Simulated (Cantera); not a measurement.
A closed system holds: 1 mol Ti(OiPr)4, 3.9 mol CH4, 240 mol N2, equilibrated at 75.0 Torr.

Equilibrium computed with Cantera from the NASA thermochemical tables; the gas is ideal and each condensed phase is pure. Candidate condensed phases: C, C6H6, C7H8, C8H18, H2O, Ti, TiC, TiN, TiO, TiO2, Ti2O3, Ti3O5, Ti4O7; 139 gas species. The feed counts by its element totals alone. TiC: taken at fixed stoichiometry. Kinetics and transport are ignored. All values below are at 1823 K.

Base state: N2 0.902, H2 0.0808, CO 0.0150, HCN 0.00185, H 0.000390, HNC 7.39e-5, C2H2 (acetylene) 1.71e-5 (mole fractions); condensed: C(graphite) + TiC(s).

Question: What changes in the equilibrium state with this change: pressure from 75.0 Torr to 10.0 Torr?

Answer: 
| species | before | after |
|---|---|---|
| N2 | 0.902 | 0.901 |
| H2 | 0.0808 | 0.0805 |
| CO | 0.0150 | 0.0150 |
| H | 0.000390 | 0.00106 |
| C2H2 (acetylene) | 1.71e-5 | 1.70e-5 |
| HCN | 0.00185 | 0.00185 |
| HNC | 7.39e-5 | 7.38e-5 |
| C(graphite), mol | 10.4 | 10.4 |
| TiC(s), mol | 1.00 | 1.00 |
